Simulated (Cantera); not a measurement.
Source: NASA polynomial tables (part measured, part estimated), evaluated in Cantera. Values are per mole of reaction as written; species without (g) are pure solids or liquids, kept so even where they would boil at 1 bar.

2 AlF₃(g) + N₂(g) ⇌ 2 Al + 2 NF₃(g), with ΔH° = 2155.2 kJ and ΔS° = -166.8 J/K at 300 K.

**Question.** How far is the shortcut ΔG° ≈ ΔH°(300 K) − T·ΔS°(300 K) from the full temperature-dependent value at 1450, 1475, 1500, 1525, 1550, 1575, 1600, 1625, 1650, 1675 K?

**Answer.** 
```tsv
T (K)	shortcut (kJ)	full (kJ)	difference (kJ)	difference in log10 K	condensed phases
1450	2397.0	2365.4	31.6	-1.14	Al(l)
1475	2401.2	2368.2	33.0	-1.17	Al(l)
1500	2405.4	2370.9	34.5	-1.20	Al(l)
1525	2409.6	2373.6	36.0	-1.23	Al(l)
1550	2413.7	2376.3	37.4	-1.26	Al(l)
1575	2417.9	2379.0	38.9	-1.29	Al(l)
1600	2422.1	2381.6	40.4	-1.32	Al(l)
1625	2426.2	2384.3	41.9	-1.35	Al(l)
1650	2430.4	2386.9	43.5	-1.38	Al(l)
1675	2434.6	2389.6	45.0	-1.40	Al(l)
```
The shortcut ignores heat capacities and the phase changes listed.
